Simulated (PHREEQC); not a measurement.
PHREEQC input (ion-association model, wateq4f.dat):

```
SOLUTION_SPECIES
  PO4-3 + 3H+ = H3PO4  # constants of phreeqc.dat
    -log_k 21.721
    -delta_h -10.1 kJ
SOLUTION 1
  temp 10
  units mol/kgw
  pH 7 charge
  Br 0.003
  Na 0.00434
  P 0.0003
  B 0.00148
END
```

Output:

```
Initial solution 1.

-----------------------------Solution composition------------------------------

	Elements           Molality       Moles

	B                 1.480e-03   1.480e-03
	Br                3.000e-03   3.000e-03
	Na                4.340e-03   4.340e-03
	P                 3.000e-04   3.000e-04

----------------------------Description of solution----------------------------

                                       pH  =   9.327      Charge balance
                                       pe  =   4.000
                        Activity of water  =   1.000
                 Ionic strength (mol/kgw)  =   4.635e-03
                       Mass of water (kg)  =   1.000e+00
                 Total alkalinity (eq/kg)  =   1.040e-03
                       Temperature (°C)  =  10.00
                  Electrical balance (eq)  =  -7.060e-14
 Percent error, 100*(Cat-|An|)/(Cat+|An|)  =  -0.00
                               Iterations  =   8
                                  Total H  = 1.110164e+02
                                  Total O  = 5.551186e+01

----------------------------Distribution of species----------------------------

                                               Log       Log       Log    mole V
   Species          Molality    Activity  Molality  Activity     Gamma  cm³/mol

   OH-             6.673e-06   6.207e-06    -5.176    -5.207    -0.031     (0)
   H+              5.029e-10   4.712e-10    -9.299    -9.327    -0.028      0.00
   H2O             5.551e+01   9.998e-01     1.744    -0.000     0.000     18.02
B             1.480e-03
   H3BO3           7.450e-04   7.458e-04    -3.128    -3.127     0.000     (0)
   H2BO3-          7.350e-04   6.826e-04    -3.134    -3.166    -0.032     (0)
Br            3.000e-03
   Br-             3.000e-03   2.793e-03    -2.523    -2.554    -0.031     (0)
H(0)          3.676e-30
   H2              1.838e-30   1.840e-30   -29.736   -29.735     0.000     (0)
Na            4.340e-03
   Na+             4.338e-03   4.041e-03    -2.363    -2.393    -0.031     (0)
   NaHPO4-         1.887e-06   1.760e-06    -5.724    -5.754    -0.030     (0)
O(0)          1.966e-38
   O2              9.830e-39   9.841e-39   -38.007   -38.007     0.000     (0)
P             3.000e-04
   HPO4-2          2.958e-04   2.234e-04    -3.529    -3.651    -0.122     (0)
   H2PO4-          1.986e-06   1.852e-06    -5.702    -5.732    -0.030     (0)
   NaHPO4-         1.887e-06   1.760e-06    -5.724    -5.754    -0.030     (0)
   PO4-3           2.933e-07   1.559e-07    -6.533    -6.807    -0.275     (0)
   H3PO4           1.063e-13   1.065e-13   -12.973   -12.973     0.000     (0)

------------------------------Saturation indices-------------------------------

  Phase               SI** log IAP   log K(283 K,   1 atm)

  H2(g)           -26.65    -29.74   -3.08  H2
  H2O(g)           -1.92     -0.00    1.92  H2O
  O2(g)           -35.24    -38.01   -2.77  O2

**For a gas, SI = log10(fugacity). Fugacity = pressure * phi / 1 atm.
  For ideal gases, phi = 1.
```

Precipitation was switched off in this run. Species that the database lacks are ignored. H3PO4, which wateq4f.dat lacks, is added to it with the constant of phreeqc.dat. At this temperature some constants are extrapolated from 25 °C, and those without enthalpy data are left unchanged. Rows of some solids may be left out of the saturation table. The pe isn't typed and stays at its default of 4, so the indices of metals, sulfur and redox gases mean little. Solids whose constants lack an enthalpy keep their 25 °C log K in the table.
